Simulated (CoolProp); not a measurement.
Vapour-liquid equilibrium of R134a (1) + CF3OCH3 (HFE-143m) (2) at 0.101 MPa; x and y are mole fractions of (1).

Values from CoolProp's multi-fluid Helmholtz-energy mixture model, Tillner-Roth 1994 and Akasaka 2012; pair parameters Bell 2016.

| x | bubble temperature, mixture model (K) | bubble temperature, Raoult's law (K) | y, mixture model | y, Raoult's law |
|---|---|---|---|---|
| 0.05 | 249.3 | 249.4 | 0.059 | 0.056 |
| 0.125 | 248.9 | 249.2 | 0.144 | 0.138 |
| 0.2 | 248.6 | 249.0 | 0.225 | 0.219 |
| 0.275 | 248.4 | 248.8 | 0.304 | 0.298 |
| 0.35 | 248.1 | 248.6 | 0.379 | 0.376 |
| 0.425 | 247.9 | 248.4 | 0.453 | 0.452 |
| 0.5 | 247.8 | 248.2 | 0.526 | 0.528 |
| 0.575 | 247.6 | 248.0 | 0.597 | 0.602 |
| 0.65 | 247.4 | 247.8 | 0.668 | 0.675 |
| 0.725 | 247.3 | 247.6 | 0.739 | 0.747 |
| 0.8 | 247.2 | 247.5 | 0.809 | 0.817 |
| 0.875 | 247.1 | 247.3 | 0.880 | 0.887 |
| 0.95 | 247.0 | 247.1 | 0.952 | 0.955 |

The largest gap from Raoult's law is -0.5 K in bubble temperature, at x = 0.425. No azeotrope shows between x = 0.05 and 0.95.

Pair parameters are fitted to limited data, so mixtures are less certain than the pure fluids.
